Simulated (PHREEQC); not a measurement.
Solution (25 °C): 0.14 mol/kgw FeCl3. Closed to the air; pH follows from the charge balance.

Equilibrium calculation in PHREEQC: ion-association model, wateq4f.dat.

Question: Give the saturation index SI = log(IAP/K) of Goethite (FeOOH), Hematite (Fe2O3), Fe(OH)3(a) (Fe(OH)3), before anything precipitates. Which could form?

Answer: Goethite +3.96; Hematite +9.94; Fe(OH)3(a) -1.93. Supersaturated: Goethite, Hematite. (pH 1.85.)

A positive SI says that a solid can form, not how fast.
